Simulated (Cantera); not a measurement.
A perfectly stirred reactor is fed with 4.65 % CH₄, 2.56 % H₂, 10.5 % O₂, 82.2 % N₂, equivalence ratio 1.0, at 0.227 atm; it is adiabatic with a 750 K inlet, and is followed from long to short residence time, starting on the burning branch (τ in s: 0.039, 0.021, 0.011, 0.006, 0.0032, 0.0017, 0.00092, 0.00049, 0.00026, 0.00014, 7.5e-05, 4e-05).

Computed with Cantera and GRI-Mech 3.0 (53 species, 325 reactions).

x: mole fraction; the columns are a selection and need not sum to one.

```json
[
 {"τ (s)": "0.039", "T (K)": "1777", "x CH₄": "1.59e-5", "x H₂": "0.00763", "x O₂": "0.00807", "x H₂O₂": "5.15e-8", "x CH₂O": "?", "x H": "0.00368"},
 {"τ (s)": "0.021", "T (K)": "1745", "x CH₄": "2.50e-5", "x H₂": "0.00871", "x O₂": "0.00924", "x H₂O₂": "6.72e-8", "x CH₂O": "?", "x H": "0.00501"},
 {"τ (s)": "0.011", "T (K)": "1709", "x CH₄": "4.14e-5", "x H₂": "0.00982", "x O₂": "0.0105", "x H₂O₂": "8.83e-8", "x CH₂O": "?", "x H": "0.00668"},
 {"τ (s)": "0.0060", "T (K)": "1673", "x CH₄": "6.88e-5", "x H₂": "0.0108", "x O₂": "0.0118", "x H₂O₂": "1.13e-7", "x CH₂O": "?", "x H": "0.00843"},
 {"τ (s)": "0.0032", "T (K)": "1634", "x CH₄": "0.000122", "x H₂": "0.0117", "x O₂": "0.0133", "x H₂O₂": "1.43e-7", "x CH₂O": "?", "x H": "0.0102"},
 {"τ (s)": "0.0017", "T (K)": "1595", "x CH₄": "0.000228", "x H₂": "0.0126", "x O₂": "0.0152", "x H₂O₂": "1.76e-7", "x CH₂O": "?", "x H": "0.0116"},
 {"τ (s)": "0.00092", "T (K)": "1557", "x CH₄": "0.000456", "x H₂": "0.0135", "x O₂": "0.0178", "x H₂O₂": "2.08e-7", "x CH₂O": "?", "x H": "0.0120"},
 {"τ (s)": "0.00049", "T (K)": "1509", "x CH₄": "0.00114", "x H₂": "0.0154", "x O₂": "0.0230", "x H₂O₂": "2.35e-7", "x CH₂O": "?", "x H": "0.0103"},
 {"τ (s)": "0.00026", "T (K)": "750", "x CH₄": "0.0465", "x H₂": "0.0256", "x O₂": "0.105", "x H₂O₂": "<1e-12", "x CH₂O": "<1e-12", "x H": "<1e-12"},
 {"τ (s)": "0.00014", "T (K)": "750", "x CH₄": "0.0465", "x H₂": "0.0256", "x O₂": "0.105", "x H₂O₂": "<1e-12", "x CH₂O": "<1e-12", "x H": "<1e-12"},
 {"τ (s)": "7.5e-5", "T (K)": "750", "x CH₄": "0.0465", "x H₂": "0.0256", "x O₂": "0.105", "x H₂O₂": "<1e-12", "x CH₂O": "<1e-12", "x H": "<1e-12"},
 {"τ (s)": "4.0e-5", "T (K)": "750", "x CH₄": "0.0465", "x H₂": "0.0256", "x O₂": "0.105", "x H₂O₂": "<1e-12", "x CH₂O": "<1e-12", "x H": "<1e-12"}
]
```

Q: Fill in the missing entries.

A: 
- 0.039, x CH₂O: 1.65e-6
- 0.021, x CH₂O: 2.43e-6
- 0.011, x CH₂O: 3.74e-6
- 0.0060, x CH₂O: 5.81e-6
- 0.0032, x CH₂O: 9.60e-6
- 0.0017, x CH₂O: 1.69e-5
- 0.00092, x CH₂O: 3.16e-5
- 0.00049, x CH₂O: 7.15e-5
